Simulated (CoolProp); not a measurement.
A simple Rankine cycle with R1234ze(E): condensing at 327.15 K, boiler at 2.92 MPa, turbine inlet 376.3 K, turbine efficiency 0.9, pump efficiency 0.6, no recuperator. Each further row changes one setting.

Computed with CoolProp (reference Helmholtz-energy equation of state, Thol 2016).

```tsv
case	thermal efficiency (%)	net work (kJ/kg)	heat in (kJ/kg)	turbine exit temperature (K)	volume ratio over the turbine
as stated	7.9	12.6	160	331.9	3.22
turbine inlet 396.3 K	8.2	15.8	192	…	2.92
condensing temperature 319.15 K	9.2	15.8	171	324.8	…
boiler pressure 2.04 MPa	5.6	10.2	181	353.3	1.95
turbine efficiency 0.8	…	…	160	333.5	3.25
```

Task: Some entries are withheld; supply them.

Result: 
- turbine inlet 396.3 K, turbine exit temperature (K): 357.9
- condensing temperature 319.15 K, volume ratio over the turbine: 4.01
- turbine efficiency 0.8, thermal efficiency (%): 6.8
- turbine efficiency 0.8, net work (kJ/kg): 10.9
